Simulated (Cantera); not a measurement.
Standard-state values (1 bar) from the NASA 1993 polynomials, evaluated with Cantera. Values are per mole of reaction as written; species without (g) are pure solids or liquids, kept so even where they would boil at 1 bar. VO: taken at fixed stoichiometry.

OH(g) + 2 VO → H(g) + V2O3, with ΔH° = -176.6 kJ and ΔS° = -49.0 J/K at 300 K.

Question: How far is the shortcut ΔG° ≈ ΔH°(300 K) − T·ΔS°(300 K) from the full temperature-dependent value at 575, 650, 725, 800, 875, 950, 1025, 1100, 1175 K?

Answer: 
| T (K) | shortcut (kJ) | full (kJ) | difference (kJ) | difference in log10 K |
|---|---|---|---|---|
| 575 | -148.4 | -149.3 | 0.8 | -0.08 |
| 650 | -144.7 | -146.1 | 1.4 | -0.11 |
| 725 | -141.1 | -143.0 | 2.0 | -0.14 |
| 800 | -137.4 | -140.1 | 2.7 | -0.17 |
| 875 | -133.7 | -137.2 | 3.4 | -0.20 |
| 950 | -130.1 | -134.3 | 4.2 | -0.23 |
| 1025 | -126.4 | -131.5 | 5.1 | -0.26 |
| 1100 | -122.7 | -128.7 | 6.0 | -0.28 |
| 1175 | -119.0 | -126.0 | 6.9 | -0.31 |
The shortcut ignores the heat-capacity change of the reaction.
